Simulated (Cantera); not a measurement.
Cantera run, input and output.

```python
import numpy as np
import cantera as ct

gas = ct.Solution("gri30.yaml")
gas.TPX = 1200, 970000, {'C2H4': 0.0044, 'O2': 0.0082, 'N2': 1}
inlet = ct.Reservoir(gas, clone=True)

reactor = ct.IdealGasConstPressureReactor(gas, energy="off", clone=False)
exhaust = ct.Reservoir(gas, clone=True)
tau = [0.99, 0.42, 0.18, 0.078, 0.033, 0.014, 0.0061][0]
for a, b in ((inlet, reactor), (reactor, exhaust)):
    ct.MassFlowController(a, b, mdot=lambda t: reactor.mass / tau)
net = ct.ReactorNet([reactor])
show = ['C2H4', 'O2', 'CO', 'CH4', 'HCN', 'CH3']

rows = []
print(f"{'tau/s':>10s}{'T/K':>9s}" + "".join(f"{s:>11s}" for s in show))
for tau in [0.99, 0.42, 0.18, 0.078, 0.033, 0.014, 0.0061]:
    net.initial_time = 0.0
    net.advance(30 * tau)
    before = gas.X
    net.advance(40 * tau)
    drift = np.max(np.abs(gas.X - before) / (gas.X + 1e-9))
    rows.append([gas.T, *gas[show].X, drift])
    print(f"{tau:10.3e}{gas.T:9.1f}" + "".join(f"{x:11.3e}" for x in gas[show].X))
```

Result:

```
     tau/s      T/K       C2H4         O2         CO        CH4        HCN        CH3
 9.900e-01   1200.0  2.528e-04  2.733e-04  4.592e-03  3.300e-04  6.752e-09  8.769e-07
 4.200e-01   1200.0  3.130e-04  4.109e-04  4.785e-03  3.065e-04  7.667e-09  1.256e-06
 1.800e-01   1200.0  3.910e-04  6.199e-04  4.934e-03  2.948e-04  7.923e-09  1.801e-06
 7.800e-02   1200.0  4.935e-04  9.271e-04  5.027e-03  2.921e-04  7.506e-09  2.569e-06
 3.300e-02   1200.0  6.383e-04  1.377e-03  5.042e-03  2.945e-04  6.635e-09  3.673e-06
 1.400e-02   1200.0  8.403e-04  1.979e-03  4.923e-03  2.968e-04  5.612e-09  5.169e-06
 6.100e-03   1200.0  1.109e-03  2.705e-03  4.624e-03  2.922e-04  4.646e-09  7.058e-06
```

Model: GRI-Mech 3.0 (53 species, 325 reactions), integrated in Cantera. GRI-Mech 3.0 was tuned for natural gas; its chemistry of ethylene as a main component is partial and can be far from experiment.
